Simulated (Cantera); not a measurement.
Charge: 1 mol c-C4F8, 0.19 mol CH4, equilibrated at 1175 °C and 0.133 bar.

Method: chemical equilibrium by Gibbs-energy minimisation in Cantera with the NASA 1993 tables (ideal gas, pure condensed phases). Candidate condensed phases: C, C6H6, C7H8, C8H18; 95 gas species. The feed counts by its element totals alone. Gases not in the tables: C2F6 and larger saturated fluorocarbons. Kinetics and transport are ignored.

Base state: CF4 0.704, HF 0.296, CF2 4.39e-5, CF3 2.08e-5 (mole fractions); condensed: C(graphite).

Question: What changes in the equilibrium state with this change: c-C4F8 replaced by CF4?

Answer: 
```tsv
species	before	after
CF4	0.704	0.516
HF	0.296	0.484
CF2	4.39e-5	3.76e-5
CF3	2.08e-5	1.64e-5
C(graphite), mol	2.38	0.380
```

Question: What changes in the equilibrium state with this change: temperature from 1175 °C to 2575 °C?

Answer: 
| species | before | after |
|---|---|---|
| F | 3.29e-6 | 0.452 |
| CF2 | 4.39e-5 | 0.362 |
| HF | 0.296 | 0.133 |
| CF4 | 0.704 | 0.00818 |
| CF | <1e-9 | 0.0375 |
| C3 | <1e-9 | 0.000424 |
| C2F2 | <1e-9 | 0.000129 |
| H | 1.07e-9 | 9.54e-5 |
| C(graphite), mol | 2.38 | 1.81 |
